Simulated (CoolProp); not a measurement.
The fluid at 246.55 K and 7.23 MPa is throttled through a valve to 2.88 MPa with no heat exchange. The same conditions are run with several fluids, on thermodynamics alone (safety and materials aside).

Values from CoolProp's reference Helmholtz-energy equation of state of each fluid (ammonia: Gao 2020; n-heptane: Span 2003; n-butane: Bücker 2006; R1234ze(E): Thol 2016; n-perfluorohexane: Gao 2022).

| fluid | temperature change (K) | final density (kg/m³) |
|---|---|---|
| ammonia | +0.8 | 674 |
| n-heptane | … | 723 |
| n-butane | … | … |
| R1234ze(E) | … | … |
| n-perfluorohexane | +1.6 | … |

Question: Fill in the missing entries.

Answer: 
- n-heptane, temperature change (K): +2.1
- n-butane, temperature change (K): +1.9
- n-butane, final density (kg/m³): 629
- R1234ze(E), temperature change (K): +1.4
- R1234ze(E), final density (kg/m³): 1320
- n-perfluorohexane, final density (kg/m³): 1820
